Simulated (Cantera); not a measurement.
A Cantera script and what it prints.

```python
import numpy as np
import cantera as ct

gas_names = """
    NO2 Li N2O
""".split()
cond_names = """
    Li2O(s) Li2O(L)
""".split()


# ... load() reads the species with a 1 bar reference pressure and builds the phases ...
species = {s.name: s for s in load("nasa_gas.yaml", gas_names) + load("nasa_condensed.yaml", cond_names)}
# Each term lists the table entries of one substance; the one whose range holds T is used.
reactions = {
    '2 NO2(g) + 6 Li(g) = N2O(g) + 3 Li2O':
        [(-2, ['NO2']), (-6, ['Li']), (1, ['N2O']), (3, ['Li2O(s)', 'Li2O(L)'])],
}


def pick(names, T):
    return next(species[n] for n in names if species[n].thermo.min_temp <= T <= species[n].thermo.max_temp)


results = []
for label, terms in reactions.items():
    print(label)
    print("     T/K   dH/kJ  dS/(J/K)   dG/kJ   log10 K")
    for T in [300, 500, 550, 600, 650, 700, 750, 800, 850, 900, 950]:
        used = [(nu, pick(names, T)) for nu, names in terms]
        dH = sum(nu * s.thermo.h(T) for nu, s in used) / 1e6
        dS = sum(nu * s.thermo.s(T) for nu, s in used) / 1e3
        dG = dH - T * dS / 1e3
        logK = -dG * 1e6 / (ct.gas_constant * T * np.log(10))
        results.append((label, T, dH, dS, dG, logK, [s.name for _, s in used]))
        print(f"{T:8g} {dH:8.1f} {dS:8.1f} {dG:8.1f} {logK:8.2f}")
```

Result:

```
2 NO2(g) + 6 Li(g) = N2O(g) + 3 Li2O
     T/K   dH/kJ  dS/(J/K)   dG/kJ   log10 K
     300  -2738.7   -979.2  -2444.9   425.69
     500  -2733.4   -966.7  -2250.1   235.06
     550  -2731.1   -962.3  -2201.9   209.11
     600  -2728.6   -957.9  -2153.9   187.51
     650  -2725.8   -953.5  -2106.1   169.24
     700  -2722.9   -949.1  -2058.5   153.61
     750  -2719.8   -944.8  -2011.2   140.07
     800  -2716.4   -940.5  -1964.0   128.24
     850  -2712.9   -936.2  -1917.1   117.81
     900  -2709.2   -932.0  -1870.4   108.55
     950  -2705.3   -927.8  -1823.9   100.28
```

Cantera with NASA thermochemical tables; ideal gases at 1 bar, condensed phases pure. Condensed species are held in their standard states even where they would react or evaporate.
